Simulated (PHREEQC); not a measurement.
PHREEQC input (ion-association model, phreeqc.dat):

```
SOLUTION 1
  temp 38
  units mol/kgw
  pH 7 charge
  S(6) 0.051
  Na 0.05136
  F 0.00036
  Cl 0.048
  K 0.048
END
```

Output (species under 1e-10 mol/kgw left out):

```
Initial solution 1.

-----------------------------Solution composition------------------------------

	Elements           Molality       Moles

	Cl                4.800e-02   4.800e-02
	F                 3.600e-04   3.600e-04
	K                 4.800e-02   4.800e-02
	Na                5.136e-02   5.136e-02
	S(6)              5.100e-02   5.100e-02

----------------------------Description of solution----------------------------

                                       pH  =   1.683      Charge balance
                                       pe  =   4.000
    Specific Conductance (µS/cm,  38°C)  = 23994
                        Density (g/cm³)  =   0.99979
                               Volume (L)  =   1.00992
                        Activity of water  =   0.996
                 Ionic strength (mol/kgw)  =   1.421e-01
                       Mass of water (kg)  =   1.000e+00
                 Total alkalinity (eq/kg)  =  -5.100e-02
                       Temperature (°C)  =  38.00
                  Electrical balance (eq)  =  -2.051e-13
 Percent error, 100*(Cat-|An|)/(Cat+|An|)  =  -0.00
                               Iterations  =   9
                                  Total H  = 1.110634e+02
                                  Total O  = 5.571022e+01

----------------------------Distribution of species----------------------------

                                               Log       Log       Log    mole V
   Species          Molality    Activity  Molality  Activity     Gamma  cm³/mol

   H+              2.569e-02   2.075e-02    -1.590    -1.683    -0.093      0.00
   H2O             5.551e+01   9.963e-01     1.744    -0.002     0.000     18.14
Cl            4.800e-02
   Cl-             4.800e-02   3.533e-02    -1.319    -1.452    -0.133     18.63
F             3.600e-04
   HF              3.473e-04   3.589e-04    -3.459    -3.445     0.014     13.00
   F-              1.244e-05   9.070e-06    -4.905    -5.042    -0.137     -0.95
   NaF             1.902e-07   1.965e-07    -6.721    -6.707     0.014      7.67
   HF2-            1.788e-08   1.354e-08    -7.748    -7.868    -0.121     22.84
K             4.800e-02
   K+              4.535e-02   3.324e-02    -1.343    -1.478    -0.135      9.65
   KSO4-           2.648e-03   2.019e-03    -2.577    -2.695    -0.118     34.68
Na            5.136e-02
   Na+             4.950e-02   3.765e-02    -1.305    -1.424    -0.119     -0.47
   NaSO4-          1.862e-03   1.421e-03    -2.730    -2.848    -0.118     16.44
   NaF             1.902e-07   1.965e-07    -6.721    -6.707     0.014      7.67
S(6)          5.100e-02
   HSO4-           2.496e-02   1.890e-02    -1.603    -1.723    -0.121     41.29
   SO4-2           2.153e-02   6.956e-03    -1.667    -2.158    -0.491     17.14
   KSO4-           2.648e-03   2.019e-03    -2.577    -2.695    -0.118     34.68
   NaSO4-          1.862e-03   1.421e-03    -2.730    -2.848    -0.118     16.44

------------------------------Saturation indices-------------------------------

  Phase               SI** log IAP   log K(311 K,   1 atm)

  H2(g)           -11.44    -14.57   -3.13  H2
  H2O(g)           -1.19     -0.00    1.18  H2O
  Halite           -4.46     -2.88    1.58  NaCl
  O2(g)           -56.25    -59.22   -2.97  O2
  Sylvite          -3.89     -2.93    0.96  KCl

**For a gas, SI = log10(fugacity). Fugacity = pressure * phi / 1 atm.
  For ideal gases, phi = 1.
```

No solid was allowed to form. Constants without temperature data keep their 25 °C values here. Rows of some solids may be left out of the saturation table. The pe isn't typed and stays at its default of 4, so the indices of metals, sulfur and redox gases mean little. Solids whose constants lack an enthalpy keep their 25 °C log K in the table.
